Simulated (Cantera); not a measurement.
A Cantera script and what it prints.

```python
import numpy as np
import cantera as ct

gas_names = """
    C CH CH2 CH3 CH4 C2 C2H C2H2,acetylene C2H2,vinylidene C2H3,vinyl C2H4 C2H5 C2H6 C3 C3H3,propargyl
    C3H4,allene C3H4,propyne C3H4,cyclo- C3H5,allyl C3H6,propylene C3H6,cyclo- C3H7,n-propyl
    C3H7,i-propyl C3H8 C4 C4H2 C4H4,1,3-cyclo- C4H6,butadiene C4H6,2-butyne C4H6,cyclo- C4H8,1-butene
    C4H8,cis2-buten C4H8,tr2-butene C4H8,isobutene C4H8,cyclo- C4H9,n-butyl C4H9,i-butyl C4H9,s-butyl
    C4H9,t-butyl C4H10,isobutane C4H10,n-butane C5 C5H6,1,3cyclo- C5H8,cyclo- C5H10,1-pentene
    C5H10,cyclo- C5H11,pentyl C5H11,t-pentyl C5H12,n-pentane C5H12,i-pentane CH3C(CH3)2CH3 C6H2
    C6H5,phenyl C6H6 C6H10,cyclo- C6H12,1-hexene C6H12,cyclo- C6H13,n-hexyl C7H7,benzyl C7H8
    C7H14,1-heptene C7H15,n-heptyl C7H16,n-heptane C8H8,styrene C8H10,ethylbenz C8H16,1-octene
    C8H17,n-octyl C8H18,isooctane C8H18,n-octane C9H19,n-nonyl C10H8,naphthale C10H21,n-decyl
    C12H9,o-bipheny C12H10,bipheny H H2 Si SiC SiC2 SiC4H12 SiH SiH2 SiH3 SiH4 Si2 Si2C Si3
""".split()
cond_names = """
    C(gr) C6H6(L) C7H8(L) C8H18(L),n-octa Si(cr) Si(L) SiC(b)
""".split()


def load(file, names, dense=False):
    # The tables refer to 1 bar. Condensed volumes are neglected.
    table = {s.name: s for s in ct.Species.list_from_file(file)}
    out = []
    for n in names:
        d = dict(table[n].input_data)
        d["thermo"] = dict(d["thermo"], **{"reference-pressure": 1e5})
        if dense:
            d["equation-of-state"] = {"model": "constant-volume", "density": "1e6 g/cm^3"}
        out.append(ct.Species.from_dict(d))
    return out


gas = ct.Solution(thermo="ideal-gas", species=load("nasa_gas.yaml", gas_names))
cond = {s.name: ct.Solution(thermo="fixed-stoichiometry", species=[s], name=s.name)
        for s in load("nasa_condensed.yaml", cond_names, dense=True)}
atoms = {
    'CH3SiH3': {'C': 1, 'H': 6, 'Si': 1},
    'C3H8': {'C': 3, 'H': 8},
    'H2': {'H': 2},
}
top_T = {'C(gr)': 4500, 'SiC(b)': 3050}  # K; cautious upper limits of use, not melting points


def equilibrate(T, P, feed):
    n = {}
    for name, mol in feed.items():
        for a, k in atoms[name].items():
            n[a] = n.get(a, 0.0) + k * mol
    gas.TPX = T, P, n
    mass = sum(n.values()) * gas.mean_molecular_weight
    gas.equilibrate("TP")
    valid = [c for c in cond.values() if c.min_temp <= T <= top_T.get(c.name, c.max_temp)]
    mix = ct.Mixture([(gas, mass / gas.mean_molecular_weight)] + [(c, 0.0) for c in valid])
    mix.T, mix.P = T, P
    mix.equilibrate("TP", solver="vcs", rtol=1e-11, max_steps=5000)
    return mix


results = []
P = 10000  # Pa
for T in [1173, 1273, 1373, 1473, 1573, 1673, 1773, 1873, 1973, 2073, 2173, 2273, 2373]:
    for m in [140, 190, 260, 350, 470, 640, 870]:
        feed = {'CH3SiH3': 1, 'C3H8': 0.28, 'H2': m}  # mol
        mix = equilibrate(T, P, feed)
        results.append((T, P, feed, dict(zip(mix.species_names, mix.species_moles))))

for T, P, feed, n in results:
    print(f"{T:7g} {feed['H2']:10.4g}  " + (" + ".join(c for c in cond_names if n.get(c, 0) > 1e-12) or "gas only"))
```

Output:

```
   1173        140  C(gr) + SiC(b)
   1173        190  C(gr) + SiC(b)
   1173        260  C(gr) + SiC(b)
   1173        350  C(gr) + SiC(b)
   1173        470  SiC(b)
   1173        640  SiC(b)
   1173        870  SiC(b)
   1273        140  C(gr) + SiC(b)
   1273        190  C(gr) + SiC(b)
   1273        260  C(gr) + SiC(b)
   1273        350  C(gr) + SiC(b)
   1273        470  C(gr) + SiC(b)
   1273        640  C(gr) + SiC(b)
   1273        870  C(gr) + SiC(b)
   1373        140  C(gr) + SiC(b)
   1373        190  C(gr) + SiC(b)
   1373        260  C(gr) + SiC(b)
   1373        350  C(gr) + SiC(b)
   1373        470  C(gr) + SiC(b)
   1373        640  C(gr) + SiC(b)
   1373        870  C(gr) + SiC(b)
   1473        140  C(gr) + SiC(b)
   1473        190  C(gr) + SiC(b)
   1473        260  C(gr) + SiC(b)
   1473        350  C(gr) + SiC(b)
   1473        470  C(gr) + SiC(b)
   1473        640  C(gr) + SiC(b)
   1473        870  C(gr) + SiC(b)
   1573        140  C(gr) + SiC(b)
   1573        190  C(gr) + SiC(b)
   1573        260  C(gr) + SiC(b)
   1573        350  C(gr) + SiC(b)
   1573        470  C(gr) + SiC(b)
   1573        640  C(gr) + SiC(b)
   1573        870  C(gr) + SiC(b)
   1673        140  C(gr) + SiC(b)
   1673        190  C(gr) + SiC(b)
   1673        260  C(gr) + SiC(b)
   1673        350  C(gr) + SiC(b)
   1673        470  C(gr) + SiC(b)
   1673        640  C(gr) + SiC(b)
   1673        870  C(gr) + SiC(b)
   1773        140  C(gr) + SiC(b)
   1773        190  C(gr) + SiC(b)
   1773        260  C(gr) + SiC(b)
   1773        350  C(gr) + SiC(b)
   1773        470  C(gr) + SiC(b)
   1773        640  C(gr) + SiC(b)
   1773        870  C(gr) + SiC(b)
   1873        140  C(gr) + SiC(b)
   1873        190  C(gr) + SiC(b)
   1873        260  C(gr) + SiC(b)
   1873        350  C(gr) + SiC(b)
   1873        470  C(gr) + SiC(b)
   1873        640  C(gr) + SiC(b)
   1873        870  C(gr) + SiC(b)
   1973        140  C(gr) + SiC(b)
   1973        190  C(gr) + SiC(b)
   1973        260  C(gr) + SiC(b)
   1973        350  C(gr) + SiC(b)
   1973        470  C(gr) + SiC(b)
   1973        640  SiC(b)
   1973        870  SiC(b)
   2073        140  C(gr) + SiC(b)
   2073        190  C(gr) + SiC(b)
   2073        260  C(gr) + SiC(b)
   2073        350  SiC(b)
   2073        470  SiC(b)
   2073        640  SiC(b)
   2073        870  SiC(b)
   2173        140  C(gr) + SiC(b)
   2173        190  C(gr) + SiC(b)
   2173        260  SiC(b)
   2173        350  SiC(b)
   2173        470  SiC(b)
   2173        640  SiC(b)
   2173        870  SiC(b)
   2273        140  SiC(b)
   2273        190  SiC(b)
   2273        260  SiC(b)
   2273        350  SiC(b)
   2273        470  SiC(b)
   2273        640  gas only
   2273        870  gas only
   2373        140  SiC(b)
   2373        190  gas only
   2373        260  gas only
   2373        350  gas only
   2373        470  gas only
   2373        640  gas only
   2373        870  gas only
```

These are equilibrium values from Cantera (NASA tables, ideal gas, pure condensed phases), not measurements of a reactor. The feed counts by its element totals alone.
